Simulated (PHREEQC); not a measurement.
Part of a PHREEQC output (ion-association model, phreeqc.dat) (species under 1e-09 mol/kgw left out):

```
Initial solution 1.

-----------------------------Solution composition------------------------------

	Elements           Molality       Moles

	Cl                2.802e-01   2.802e-01
	Cu(2)             1.400e-01   1.400e-01
	Na                1.600e-04   1.600e-04
	S(6)              8.100e-02   8.100e-02

----------------------------Description of solution----------------------------

                                       pH  =   1.047      Charge balance
                                       pe  =   4.000
    Specific Conductance (µS/cm,  25°C)  = 52560
                        Density (g/cm³)  =   1.01899
                               Volume (L)  =   1.00764
                        Activity of water  =   0.990
                 Ionic strength (mol/kgw)  =   4.608e-01
                       Mass of water (kg)  =   1.000e+00
                 Total alkalinity (eq/kg)  =  -1.620e-01
                       Temperature (°C)  =  25.00
                  Electrical balance (eq)  =   3.912e-12
 Percent error, 100*(Cat-|An|)/(Cat+|An|)  =   0.00
                               Iterations  =  11
                                  Total H  = 1.111744e+02
                                  Total O  = 5.583022e+01

----------------------------Distribution of species----------------------------

                                               Log       Log       Log    mole V
   Species          Molality    Activity  Molality  Activity     Gamma  cm³/mol

   H+              1.170e-01   8.973e-02    -0.932    -1.047    -0.115      0.00
   H2O             5.551e+01   9.901e-01     1.744    -0.004     0.000     18.07
Cl            2.802e-01
   Cl-             2.599e-01   1.703e-01    -0.585    -0.769    -0.184     18.67
   CuCl+           1.831e-02   1.202e-02    -1.737    -1.920    -0.183      1.57
   CuCl2           9.883e-04   1.099e-03    -3.005    -2.959     0.046     31.02
   CuCl3-          1.012e-06   6.641e-07    -5.995    -6.178    -0.183     (0)
   CuCl4-2         2.560e-09   5.669e-10    -8.592    -9.247    -0.655     (0)
Cu(2)         1.400e-01
   Cu+2            1.025e-01   2.621e-02    -0.989    -1.582    -0.592    -25.47
   CuCl+           1.831e-02   1.202e-02    -1.737    -1.920    -0.183      1.57
   CuSO4           1.817e-02   2.021e-02    -1.741    -1.694     0.046     13.09
   CuCl2           9.883e-04   1.099e-03    -3.005    -2.959     0.046     31.02
   CuCl3-          1.012e-06   6.641e-07    -5.995    -6.178    -0.183     (0)
   CuOH+           4.408e-09   2.892e-09    -8.356    -8.539    -0.183     (0)
   CuCl4-2         2.560e-09   5.669e-10    -8.592    -9.247    -0.655     (0)
Na            1.600e-04
   Na+             1.569e-04   1.128e-04    -3.804    -3.948    -0.143     -0.66
   NaSO4-          3.064e-06   2.134e-06    -5.514    -5.671    -0.157     19.80
S(6)          8.100e-02
   HSO4-           4.503e-02   3.294e-02    -1.347    -1.482    -0.136     40.85
   CuSO4           1.817e-02   2.021e-02    -1.741    -1.694     0.046     13.09
   SO4-2           1.779e-02   3.776e-03    -1.750    -2.423    -0.673     16.96
   NaSO4-          3.064e-06   2.134e-06    -5.514    -5.671    -0.157     19.80

------------------------------Saturation indices-------------------------------

  Phase               SI** log IAP   log K(298 K,   1 atm)

  H2(g)           -10.14    -13.24   -3.10  H2
  H2O(g)           -1.51     -0.00    1.50  H2O
  Halite           -6.29     -4.72    1.57  NaCl
  O2(g)           -63.01    -65.90   -2.89  O2

**For a gas, SI = log10(fugacity). Fugacity = pressure * phi / 1 atm.
  For ideal gases, phi = 1.
```

### Question
What share of the Na does its main species hold, and what mean charge does dissolved Na carry?

### Answer
Na+ holds 98 % of the Na; over all its species the charge per Na is 0.96.

No solid was allowed to form. Rows of some solids may be left out of the saturation table. The pe isn't typed and stays at its default of 4, so the indices of metals, sulfur and redox gases mean little. The printed conductance leaves out ions that have no diffusion coefficient in the database.
